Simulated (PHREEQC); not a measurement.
PHREEQC input (ion-association model, phreeqc.dat):

```
SOLUTION 1
  temp 20
  units mol/kgw
  pH 7 charge
  N(5) 0.95
  Cl 0.0062
  Ca 0.0017
  K 0.0028
END
```

Output (species under 1e-10 mol/kgw left out):

```
Initial solution 1.

-----------------------------Solution composition------------------------------

	Elements           Molality       Moles

	Ca                1.700e-03   1.700e-03
	Cl                6.200e-03   6.200e-03
	K                 2.800e-03   2.800e-03
	N(5)              9.500e-01   9.500e-01

----------------------------Description of solution----------------------------

                                       pH  =   0.150      Charge balance
                                       pe  =   4.000
    Specific Conductance (µS/cm,  20°C)  = 227711
                        Density (g/cm³)  =   1.02899
                               Volume (L)  =   1.03039
                        Activity of water  =   0.968
                 Ionic strength (mol/kgw)  =   9.579e-01
                       Mass of water (kg)  =   1.000e+00
                 Total alkalinity (eq/kg)  =  -9.500e-01
                       Temperature (°C)  =  20.00
                  Electrical balance (eq)  =   7.005e-14
 Percent error, 100*(Cat-|An|)/(Cat+|An|)  =   0.00
                               Iterations  =  11
                                  Total H  = 1.119624e+02
                                  Total O  = 5.835622e+01

----------------------------Distribution of species----------------------------

                                               Log       Log       Log    mole V
   Species          Molality    Activity  Molality  Activity     Gamma  cm³/mol

   H+              9.500e-01   7.085e-01    -0.022    -0.150    -0.127      0.00
   H2O             5.551e+01   9.675e-01     1.744    -0.014     0.000     18.05
Ca            1.700e-03
   Ca+2            1.700e-03   4.247e-04    -2.770    -3.372    -0.602    -16.65
Cl            6.200e-03
   Cl-             6.200e-03   3.802e-03    -2.208    -2.420    -0.212     18.74
K             2.800e-03
   K+              2.800e-03   1.692e-03    -2.553    -2.772    -0.219      9.66
N(5)          9.500e-01
   NO3-            9.500e-01   5.314e-01    -0.022    -0.275    -0.252     29.97

------------------------------Saturation indices-------------------------------

  Phase               SI** log IAP   log K(293 K,   1 atm)

  H2(g)            -8.34    -11.43   -3.09  H2
  H2O(g)           -1.65     -0.01    1.63  H2O
  O2(g)           -68.34    -71.20   -2.85  O2
  Sylvite          -6.07     -5.19    0.87  KCl

**For a gas, SI = log10(fugacity). Fugacity = pressure * phi / 1 atm.
  For ideal gases, phi = 1.
```

No solid was allowed to form. Caution: at this ionic strength the ion-association model is outside its range; a Pitzer model would be the better tool where its parameters exist. Rows of some solids may be left out of the saturation table. The pe isn't typed and stays at its default of 4, so the indices of metals, sulfur and redox gases mean little.
